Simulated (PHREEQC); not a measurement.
PHREEQC input (Pitzer model, pitzer.dat):

```
SOLUTION 1
  temp 25
  units mol/kgw
  pH 7 charge
  Br 1.7
  Na 1.7
  B 0.0083
  Si 0.00021
END
```

Output:

```
Initial solution 1.

-----------------------------Solution composition------------------------------

	Elements           Molality       Moles

	B                 8.300e-03   8.300e-03
	Br                1.700e+00   1.700e+00
	Na                1.700e+00   1.700e+00
	Si                2.100e-04   2.100e-04

----------------------------Description of solution----------------------------

                                       pH  =   5.448      Charge balance
                                       pe  =   4.000
    Specific Conductance (µS/cm,  25°C)  = 118625
                        Density (g/cm³)  =   1.12275
                               Volume (L)  =   1.04694
                        Activity of water  =   0.940
                 Ionic strength (mol/kgw)  =   1.700e+00
                       Mass of water (kg)  =   1.000e+00
                 Total alkalinity (eq/kg)  =   1.246e-14
                       Temperature (°C)  =  25.00
                  Electrical balance (eq)  =  -3.209e-11
 Percent error, 100*(Cat-|An|)/(Cat+|An|)  =  -0.00
                               Iterations  =  13
                         Gamma iterations  =   5
                      Osmotic coefficient  =   1.00391
                         Density of water  =   0.99704
                                  Total H  = 1.110382e+02
                                  Total O  = 5.553196e+01

----------------------------Distribution of species----------------------------

                                                    MacInnes  MacInnes
                                MacInnes       Log       Log       Log    mole V
   Species          Molality    Activity  Molality  Activity     Gamma  cm³/mol

   H+              2.662e-06   3.568e-06    -5.575    -5.448     0.127      0.00
   OH-             5.893e-09   2.667e-09    -8.230    -8.574    -0.344     -1.05
   H2O             5.551e+01   9.402e-01     1.744    -0.027     0.000     18.07
B             8.300e-03
   B(OH)3          8.297e-03   5.966e-03    -2.081    -2.224    -0.143     39.23
   B(OH)4-         2.614e-06   9.068e-07    -5.583    -6.043    -0.460     (0)
   B3O3(OH)4-      1.300e-08   1.996e-09    -7.886    -8.700    -0.814     (0)
   B4O5(OH)4-2     1.104e-12   8.796e-15   -11.957   -14.056    -2.099     (0)
Br            1.700e+00
   Br-             1.700e+00   1.059e+00     0.230     0.025    -0.205     25.65
Na            1.700e+00
   Na+             1.700e+00   1.379e+00     0.230     0.140    -0.091      0.02
Si            2.100e-04
   H4SiO4          2.100e-04   2.545e-04    -3.678    -3.594     0.084     52.08
   H3SiO4-         2.893e-08   1.052e-08    -7.539    -7.978    -0.439     29.17
   H2SiO4-2        1.290e-14   2.005e-16   -13.889   -15.698    -1.809     (0)

------------------------------Saturation indices-------------------------------

  Phase               SI** log IAP   log K(298 K,   1 atm)

  Borax           -10.32      2.14   12.46  Na2(B4O5(OH)4):8H2O
  Boric_acid,s     -2.19     -2.22   -0.03  B(OH)3
  Chalcedony        0.01     -3.54   -3.55  SiO2
  H2O(g)           -1.53     -0.03    1.50  H2O
  NaB5O8:5H2O     -11.38     -5.48    5.89  NaB5O8:5H2O
  NaBO2:4H2O       -6.29      3.28    9.57  NaBO2:4H2O
  Quartz            0.44     -3.54   -3.98  SiO2
  SiO2(a)          -0.88     -3.54   -2.66  SiO2

**For a gas, SI = log10(fugacity). Fugacity = pressure * phi / 1 atm.
  For ideal gases, phi = 1.
```

This is a speciation only: nothing precipitates in the calculation. In brines, pH and single-ion activities rest on the MacInnes convention. Rows of some solids may be left out of the saturation table. The pe isn't typed and stays at its default of 4, so the indices of metals, sulfur and redox gases mean little.
